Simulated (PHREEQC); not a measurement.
Dissolve 0.0039 mol NaAlO2 per kg of water at 25 °C. Closed to the air; pH follows from the charge balance.

Equilibrium calculation in PHREEQC: ion-association model, wateq4f.dat.

Task: Give the saturation index SI = log(IAP/K) of Boehmite (AlOOH), Gibbsite (Al(OH)3), Al(OH)3(a) (Al(OH)3), before anything precipitates. Which could form?

Result: Boehmite +3.01; Gibbsite +3.48; Al(OH)3(a) +0.79. Supersaturated: Boehmite, Gibbsite, Al(OH)3(a). (pH 8.63.)

A positive SI says that a solid can form, not how fast.
